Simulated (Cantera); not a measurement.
Source: NASA polynomial tables (part measured, part estimated), evaluated in Cantera. Values are per mole of reaction as written; species without (g) are pure solids or liquids, kept so even where they would boil at 1 bar.

0.8 Nb + O2(g) ⇌ 0.4 Nb2O5, with ΔH° = -759.8 kJ and ΔS° = -179.3 J/K at 300 K.

**Question.** How far is the shortcut ΔG° ≈ ΔH°(300 K) − T·ΔS°(300 K) from the full temperature-dependent value at 873, 1023, 1173, 1323, 1473, 1623, 1773, 1923, 2073, 2223, 2373 K?

**Answer.** 
```csv
T (K),shortcut (kJ),full (kJ),difference (kJ),difference in log10 K,condensed phases
873,-603.2,-606.2,2.9,-0.18,"Nb(s), Nb2O5(s)"
1023,-576.3,-580.9,4.6,-0.23,"Nb(s), Nb2O5(s)"
1173,-549.4,-556.0,6.5,-0.29,"Nb(s), Nb2O5(s)"
1323,-522.5,-531.3,8.7,-0.34,"Nb(s), Nb2O5(s)"
1473,-495.6,-506.8,11.1,-0.39,"Nb(s), Nb2O5(s)"
1623,-468.7,-482.5,13.7,-0.44,"Nb(s), Nb2O5(s)"
1773,-441.8,-458.3,16.5,-0.49,"Nb(s), Nb2O5(s)"
1923,-414.9,-437.7,22.7,-0.62,"Nb(s), Nb2O5(l)"
2073,-388.0,-417.7,29.6,-0.75,"Nb(s), Nb2O5(l)"
2223,-361.1,-398.0,36.9,-0.87,"Nb(s), Nb2O5(l)"
2373,-334.2,-378.7,44.4,-0.98,"Nb(s), Nb2O5(l)"
```
The shortcut ignores heat capacities and the phase changes listed.
